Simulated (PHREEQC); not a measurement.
Part of a PHREEQC output (ion-association model, wateq4f.dat) (species under 1e-09 mol/kgw left out):

```
Initial solution 1.

-----------------------------Solution composition------------------------------

	Elements           Molality       Moles

	Ca                2.038e-03   2.038e-03
	Cl                5.669e-03   5.669e-03
	Cu(2)             2.471e-05   2.471e-05
	F                 5.632e-05   5.632e-05
	K                 6.752e-04   6.752e-04
	Li                6.845e-06   6.845e-06
	Mg                4.319e-03   4.319e-03
	Mn(2)             3.513e-06   3.513e-06
	Na                4.524e-03   4.524e-03
	Ni                1.211e-05   1.211e-05
	O(0)              5.000e-04   5.000e-04
	S(6)              6.392e-03   6.392e-03

----------------------------Description of solution----------------------------

                                       pH  =   3.630
                                       pe  =  11.300
                        Activity of water  =   1.000
                 Ionic strength (mol/kgw)  =   2.462e-02
                       Mass of water (kg)  =   1.000e+00
                 Total alkalinity (eq/kg)  =  -3.472e-04
                       Temperature (°C)  =  25.00
                  Electrical balance (eq)  =  -1.608e-04
 Percent error, 100*(Cat-|An|)/(Cat+|An|)  =  -0.53
                               Iterations  =   4
                                  Total H  = 1.110128e+02
                                  Total O  = 5.553228e+01

---------------------------------Redox couples---------------------------------

	Redox couple             pe  Eh (volts)

	O(-2)/O(0)          16.9902      1.0051

----------------------------Distribution of species----------------------------

                                               Log       Log       Log    mole V
   Species          Molality    Activity  Molality  Activity     Gamma  cm³/mol

   H+              2.659e-04   2.344e-04    -3.575    -3.630    -0.055      0.00
   H2O             5.551e+01   9.996e-01     1.744    -0.000     0.000     18.07
Ca            2.038e-03
   Ca+2            1.580e-03   8.875e-04    -2.801    -3.052    -0.250     (0)
   CaSO4           4.575e-04   4.601e-04    -3.340    -3.337     0.002     (0)
   CaHSO4+         7.345e-07   6.318e-07    -6.134    -6.199    -0.065     (0)
   CaF+            3.009e-07   2.606e-07    -6.522    -6.584    -0.062     (0)
Cl            5.669e-03
   Cl-             5.669e-03   4.854e-03    -2.246    -2.314    -0.067     (0)
   CuCl+           1.635e-07   1.404e-07    -6.786    -6.853    -0.066     (0)
   NiCl+           7.318e-08   6.295e-08    -7.136    -7.201    -0.065     (0)
   MnCl+           3.593e-08   3.103e-08    -7.445    -7.508    -0.064     (0)
   NiCl2           1.103e-09   1.109e-09    -8.957    -8.955     0.002     (0)
Cu(2)         2.471e-05
   Cu+2            1.887e-05   1.074e-05    -4.724    -4.969    -0.245     (0)
   CuSO4           5.668e-06   5.700e-06    -5.247    -5.244     0.002     (0)
   CuCl+           1.635e-07   1.404e-07    -6.786    -6.853    -0.066     (0)
   CuF+            7.664e-09   6.593e-09    -8.116    -8.181    -0.065     (0)
F             5.632e-05
   F-              3.942e-05   3.372e-05    -4.404    -4.472    -0.068     (0)
   HF              1.179e-05   1.185e-05    -4.929    -4.926     0.002     (0)
   MgF+            4.726e-06   4.070e-06    -5.325    -5.390    -0.065     (0)
   CaF+            3.009e-07   2.606e-07    -6.522    -6.584    -0.062     (0)
   NaF             7.427e-08   7.469e-08    -7.129    -7.127     0.002     (0)
   CuF+            7.664e-09   6.593e-09    -8.116    -8.181    -0.065     (0)
   NiF+            4.038e-09   3.473e-09    -8.394    -8.459    -0.065     (0)
   HF2-            1.793e-09   1.534e-09    -8.746    -8.814    -0.068     (0)
K             6.752e-04
   K+              6.632e-04   5.678e-04    -3.178    -3.246    -0.067     (0)
   KSO4-           1.197e-05   1.037e-05    -4.922    -4.984    -0.063     (0)
Li            6.845e-06
   Li+             6.768e-06   5.880e-06    -5.170    -5.231    -0.061     (0)
   LiSO4-          7.720e-08   6.668e-08    -7.112    -7.176    -0.064     (0)
Mg            4.319e-03
   Mg+2            3.208e-03   1.827e-03    -2.494    -2.738    -0.244     (0)
   MgSO4           1.106e-03   1.113e-03    -2.956    -2.954     0.002     (0)
   MgF+            4.726e-06   4.070e-06    -5.325    -5.390    -0.065     (0)
Mn(2)         3.513e-06
   Mn+2            2.756e-06   1.569e-06    -5.560    -5.804    -0.245     (0)
   MnSO4           7.210e-07   7.251e-07    -6.142    -6.140     0.002     (0)
   MnCl+           3.593e-08   3.103e-08    -7.445    -7.508    -0.064     (0)
Na            4.524e-03
   Na+             4.466e-03   3.849e-03    -2.350    -2.415    -0.065     (0)
   NaSO4-          5.790e-05   5.013e-05    -4.237    -4.300    -0.063     (0)
   NaF             7.427e-08   7.469e-08    -7.129    -7.127     0.002     (0)
Ni            1.211e-05
   Ni+2            9.431e-06   5.163e-06    -5.025    -5.287    -0.262     (0)
   NiSO4           2.601e-06   2.616e-06    -5.585    -5.582     0.002     (0)
   NiCl+           7.318e-08   6.295e-08    -7.136    -7.201    -0.065     (0)
   NiF+            4.038e-09   3.473e-09    -8.394    -8.459    -0.065     (0)
   NiCl2           1.103e-09   1.109e-09    -8.957    -8.955     0.002     (0)
O(0)          5.000e-04
   O2              2.500e-04   2.514e-04    -3.602    -3.600     0.002     (0)
S(6)          6.392e-03
   SO4-2           4.679e-03   2.598e-03    -2.330    -2.585    -0.256     (0)
   MgSO4           1.106e-03   1.113e-03    -2.956    -2.954     0.002     (0)
   CaSO4           4.575e-04   4.601e-04    -3.340    -3.337     0.002     (0)
   HSO4-           6.877e-05   5.922e-05    -4.163    -4.228    -0.065     (0)
   NaSO4-          5.790e-05   5.013e-05    -4.237    -4.300    -0.063     (0)
   KSO4-           1.197e-05   1.037e-05    -4.922    -4.984    -0.063     (0)
   CuSO4           5.668e-06   5.700e-06    -5.247    -5.244     0.002     (0)
   NiSO4           2.601e-06   2.616e-06    -5.585    -5.582     0.002     (0)
   CaHSO4+         7.345e-07   6.318e-07    -6.134    -6.199    -0.065     (0)
   MnSO4           7.210e-07   7.251e-07    -6.142    -6.140     0.002     (0)
   LiSO4-          7.720e-08   6.668e-08    -7.112    -7.176    -0.064     (0)

------------------------------Saturation indices-------------------------------

  Phase               SI** log IAP   log K(298 K,   1 atm)

  Antlerite       -11.26     -2.97    8.29  Cu3(OH)4SO4
  Atacamite        -8.70     -1.36    7.34  Cu2(OH)3Cl
  Birnessite      -12.29     31.32   43.60  MnO2
  Brochantite     -16.02     -0.68   15.34  Cu4(OH)6SO4
  Brucite         -12.32      4.52   16.84  Mg(OH)2
  Bunsenite       -10.48      1.97   12.45  NiO
  Chalcanthite     -4.91     -7.55   -2.64  CuSO4:5H2O
  Cu(OH)2          -6.35      2.29    8.64  Cu(OH)2
  CuF2            -13.29    -13.91   -0.62  CuF2
  CuF2:2H2O        -9.36    -13.91   -4.55  CuF2:2H2O
  CuOCuSO4        -16.79     -5.26   11.53  CuO:CuSO4
  CuSO4           -10.56     -7.55    3.01  CuSO4
  Epsomite         -3.18     -5.32   -2.14  MgSO4:7H2O
  Fluorite         -1.40    -12.00  -10.60  CaF2
  Gypsum           -1.06     -5.64   -4.58  CaSO4:2H2O
  H2(g)           -29.86    -33.01   -3.15  H2
  H2O(g)           -1.51     -0.00    1.51  H2O
  Halite           -6.31     -4.73    1.58  NaCl
  Hausmannite     -26.80     34.23   61.03  Mn3O4
  Langite         -17.47     -0.68   16.79  Cu4(OH)6SO4:H2O
  Manganite        -8.95     16.39   25.34  MnOOH
  Melanothallite  -13.33     -9.60    3.73  CuCl2
  Mirabilite       -6.30     -7.42   -1.11  Na2SO4:10H2O
  MnCl2:4H2O      -13.14    -10.43    2.71  MnCl2:4H2O
  MnSO4           -11.06     -8.39    2.67  MnSO4
  Morenosite       -5.51     -7.87   -2.36  NiSO4:7H2O
  Ni(OH)2          -8.83      1.97   10.80  Ni(OH)2
  Ni4(OH)6SO4     -33.95     -1.95   32.00  Ni4(OH)6SO4
  Nsutite         -11.25     31.32   42.56  MnO2
  O2(g)            -0.71     -3.60   -2.89  O2
  Portlandite     -18.59      4.21   22.80  Ca(OH)2
  Pyrochroite     -13.74      1.46   15.20  Mn(OH)2
  Pyrolusite      -10.06     31.32   41.38  MnO2
  Retgersite       -5.83     -7.87   -2.04  NiSO4:6H2O
  Tenorite         -5.33      2.29    7.62  CuO
  Thenardite       -7.24     -7.41   -0.18  Na2SO4

**For a gas, SI = log10(fugacity). Fugacity = pressure * phi / 1 atm.
  For ideal gases, phi = 1.
```

### Question
What share of the Mn does its main species hold, and what mean charge does dissolved Mn carry?

### Answer
Mn+2 holds 78 % of the Mn; over all its species the charge per Mn is 1.58.

No solid was allowed to form. Rows of some solids may be left out of the saturation table.
